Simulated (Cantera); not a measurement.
What does this Cantera script print?

```python
import numpy as np
import cantera as ct

gas = ct.Solution("gri30.yaml")
gas.TP = 300, 101325
flame = ct.CounterflowDiffusionFlame(gas, width=0.02)
flame.fuel_inlet.X, flame.fuel_inlet.T = {'C2H4': 1}, 300
flame.oxidizer_inlet.X, flame.oxidizer_inlet.T = {'O2': 0.27, 'N2': 0.73}, 775
flame.set_refine_criteria(ratio=3, slope=0.12, curve=0.24, prune=0.03)
show = ['OH', 'H', 'NO', 'CO', 'C2H2']

rows = []
print(f"{'mdot':>8s}{'a_max':>10s}{'a_mean':>10s}{'Tmax/K':>9s}" + "".join(f"{s:>11s}" for s in show) + "   (peak mole fractions)")
for i, mdot in enumerate([0.25, 0.33, 0.44, 0.57, 0.75, 0.99, 1.3, 1.7, 2.2, 2.9]):  # kg/m2/s on the oxidiser side
    flame.oxidizer_inlet.mdot, flame.fuel_inlet.mdot = mdot, 1.6 * mdot
    flame.solve(loglevel=0, auto=(i == 0))
    if flame.T.max() < max(300, 775) + 100:
        print(f"{mdot:8.3g}  no burning solution found from the previous one")
        break
    dT = np.abs(np.gradient(flame.T, flame.grid))
    rows.append([flame.strain_rate("max"), flame.strain_rate("mean"), flame.T.max(),
                 *(flame.X[gas.species_index(s)].max() for s in show), max(dT[0], dT[-1]) / dT.max()])
    print(f"{mdot:8.3g}{rows[-1][0]:10.1f}{rows[-1][1]:10.1f}{rows[-1][2]:9.1f}" + "".join(f"{x:11.3e}" for x in rows[-1][3:-1]))
```

Output:

```
    mdot     a_max    a_mean   Tmax/K         OH          H         NO         CO       C2H2   (peak mole fractions)
    0.25     289.5      44.9   2545.2  1.824e-02  9.147e-03  1.361e-03  1.696e-01  1.118e-01
    0.33     375.2      59.2   2531.1  1.833e-02  9.475e-03  1.189e-03  1.665e-01  1.122e-01
    0.44     490.9      79.0   2515.8  1.828e-02  9.783e-03  1.050e-03  1.630e-01  1.123e-01
    0.57     625.3     102.3   2502.9  1.816e-02  1.007e-02  9.524e-04  1.600e-01  1.120e-01
    0.75     808.6     134.6   2490.6  1.802e-02  1.040e-02  8.722e-04  1.568e-01  1.119e-01
    0.99    1049.7     177.7   2478.9  1.789e-02  1.075e-02  8.049e-04  1.538e-01  1.117e-01
     1.3    1356.7     233.4   2466.8  1.774e-02  1.111e-02  7.450e-04  1.510e-01  1.112e-01
     1.7    1745.7     305.2   2455.8  1.760e-02  1.148e-02  6.910e-04  1.485e-01  1.109e-01
     2.2    2222.5     394.9   2441.8  1.734e-02  1.178e-02  6.356e-04  1.460e-01  1.100e-01
     2.9    2875.6     520.6   2424.9  1.699e-02  1.206e-02  5.744e-04  1.435e-01  1.092e-01
```

Computed with Cantera and GRI-Mech 3.0 (53 species, 325 reactions). GRI-Mech 3.0 was tuned for natural gas; its chemistry of ethylene as a main component is partial and can be far from experiment. GRI-Mech 3.0 has no aromatics or soot, which form on the fuel side of real flames. The maximum strain rate includes the flame's own expansion and is several times the mean.
